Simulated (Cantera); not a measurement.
**Thermodynamics of silicon carbide growth, feed SiCl₄ + C₂H₂ + H₂ + C₃H₈**

A closed system holds: 1 mol SiCl₄, 0.51 mol C₂H₂, 1800 mol H₂, a varied amount of C₃H₈, held at 2000 Pa.

Equilibrium computed with Cantera from the NASA thermochemical tables; the gas is ideal and each condensed phase is pure. Candidate condensed phases: C, C₆H₆, C₇H₈, C₈H₁₈, Si, SiC; 109 gas species. The tables' values for SiCl₃ are old estimates. Equilibrium is a limit: real reactors are often held back by kinetics, nucleation or transport.

### Question
Map the stable condensed phases over T = 1323, 1423, 1523, 1623, 1723, 1823, 1923, 2023, 2123, 2223, 2323, 2423, 2523, 2623 K and n(C₃H₈) in mol = 0.05, 0.066, 0.086, 0.11, 0.15, 0.2, 0.26, 0.34, 0.45, 0.59, 0.77.

### Answer
```
T in K \ n(C₃H₈) in mol
          0.05 0.066 0.086  0.11  0.15   0.2  0.26  0.34  0.45  0.59  0.77
   2623      A     A     A     A     A     A     A     A     A     A     A
   2523      A     A     A     A     A     A     A     A     A     A     A
   2423      A     A     A     A     A     A     A     A     A     A     A
   2323      A     A     A     A     A     A     A     A     A     A     A
   2223      A     A     A     A     A     A     A     A     A     A     A
   2123      A     A     A     A     A     A     A     A     A     A     A
   2023      B     B     B     B     B     B     B     B     B     B     B
   1923      B     B     B     B     B     B     B     B     B     C     C
   1823      B     B     B     B     B     B     C     C     C     C     C
   1723      B     B     B     B     C     C     C     C     C     C     C
   1623      B     C     C     C     C     C     C     C     C     C     C
   1523      C     C     C     C     C     C     C     C     C     C     C
   1423      C     C     C     C     C     C     C     C     C     C     C
   1323      B     B     C     C     C     C     C     C     C     C     C
```
A: gas only; B: SiC; C: C + SiC.
